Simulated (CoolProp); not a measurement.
A single-stage vapour-compression cycle with the fluid: evaporating at 248.15 K (dew point), condensing at 279.15 K (bubble point), superheat 2 K, subcooling 0 K, compressor efficiency 0.75, no pressure losses. The same conditions are run with several fluids, on thermodynamics alone (safety and materials aside).

Values from CoolProp's reference Helmholtz-energy equation of state of each fluid (R507A: Lemmon 2003; hydrogen chloride: Thol 2018; R13: Platzer 1990; isopentane: Lemmon 2006; CF3OCH3 (HFE-143m): Akasaka 2012; n-perfluorobutane: Gao 2022). The equations of Platzer and Polt are older, rougher fits. Blends and air are pseudo-pure fits.

Rank R507A, hydrogen chloride, R13, isopentane, CF3OCH3 (HFE-143m), n-perfluorobutane by cooling COP, highest first.

isopentane (5.41), CF3OCH3 (HFE-143m) (5.27), R507A (5.07), hydrogen chloride (4.83), n-perfluorobutane (4.80), R13 (4.34)

```
fluid               pressure ratio  discharge temperature (K)  refrigerating effect (kJ/kg)  volumetric capacity (kJ/m³)
------------------  --------------  -------------------------  ----------------------------  ---------------------------
R507A                         2.89                      292.4                           142                         1920
hydrogen chloride             2.38                      333.0                           305                         7990
R13                           2.33                      295.2                          79.9                         4870
isopentane                    4.32                      290.1                           318                          115
CF3OCH3 (HFE-143m)            3.32                      293.1                           174                          837
n-perfluorobutane             3.82                      279.2                          72.5                          307
```

The compression ends wet for: n-perfluorobutane.
